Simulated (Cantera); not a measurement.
Cantera run, input and output.

```python
import numpy as np
import cantera as ct

gas = ct.Solution("gri30.yaml")
gas.TP = 300, 300000
flame = ct.CounterflowDiffusionFlame(gas, width=0.02)
flame.fuel_inlet.X, flame.fuel_inlet.T = {'C2H4': 1, 'N2': 1.8}, 350
flame.oxidizer_inlet.X, flame.oxidizer_inlet.T = {'O2': 0.22, 'N2': 0.78}, 675
flame.set_refine_criteria(ratio=3, slope=0.12, curve=0.24, prune=0.03)
show = ['OH', 'H', 'NO', 'CO', 'C2H2']

rows = []
print(f"{'mdot':>8s}{'a_max':>10s}{'a_mean':>10s}{'Tmax/K':>9s}" + "".join(f"{s:>11s}" for s in show) + "   (peak mole fractions)")
for i, mdot in enumerate([0.75, 0.93, 1.2, 1.4, 1.8, 2.2, 2.7, 3.4, 4.2, 5.2]):  # kg/m2/s on the oxidiser side
    flame.oxidizer_inlet.mdot, flame.fuel_inlet.mdot = mdot, 1.6 * mdot
    flame.solve(loglevel=0, auto=(i == 0))
    if flame.T.max() < max(350, 675) + 100:
        print(f"{mdot:8.3g}  no burning solution found from the previous one")
        break
    dT = np.abs(np.gradient(flame.T, flame.grid))
    rows.append([flame.strain_rate("max"), flame.strain_rate("mean"), flame.T.max(),
                 *(flame.X[gas.species_index(s)].max() for s in show), max(dT[0], dT[-1]) / dT.max()])
    print(f"{mdot:8.3g}{rows[-1][0]:10.1f}{rows[-1][1]:10.1f}{rows[-1][2]:9.1f}" + "".join(f"{x:11.3e}" for x in rows[-1][3:-1]))
```

Output:

```
    mdot     a_max    a_mean   Tmax/K         OH          H         NO         CO       C2H2   (peak mole fractions)
    0.75     215.7      45.0   2295.3  6.550e-03  2.316e-03  5.269e-04  7.559e-02  5.283e-02
    0.93     264.7      55.9   2282.4  6.657e-03  2.433e-03  5.085e-04  7.483e-02  5.238e-02
     1.2     337.8      72.1   2267.4  6.772e-03  2.572e-03  4.887e-04  7.404e-02  5.183e-02
     1.4     391.6      84.1   2258.6  6.837e-03  2.660e-03  4.773e-04  7.363e-02  5.146e-02
     1.8     498.3     108.1   2245.2  6.946e-03  2.812e-03  4.598e-04  7.306e-02  5.090e-02
     2.2     604.0     132.1   2234.6  7.023e-03  2.936e-03  4.458e-04  7.266e-02  5.051e-02
     2.7     734.9     162.2   2223.9  7.096e-03  3.074e-03  4.312e-04  7.237e-02  5.007e-02
     3.4     916.6     204.2   2211.1  7.157e-03  3.228e-03  4.136e-04  7.207e-02  4.951e-02
     4.2    1122.2     252.3   2200.1  7.214e-03  3.378e-03  3.974e-04  7.190e-02  4.903e-02
     5.2    1376.5     312.3   2187.6  7.246e-03  3.528e-03  3.790e-04  7.174e-02  4.842e-02
```

Cantera simulation using GRI-Mech 3.0 (53 species, 325 reactions); the numbers are that mechanism's predictions, not measurements. GRI-Mech 3.0 was tuned for natural gas; its chemistry of ethylene as a main component is partial and can be far from experiment. GRI-Mech 3.0 has no aromatics or soot, which form on the fuel side of real flames. The maximum strain rate includes the flame's own expansion and is several times the mean.
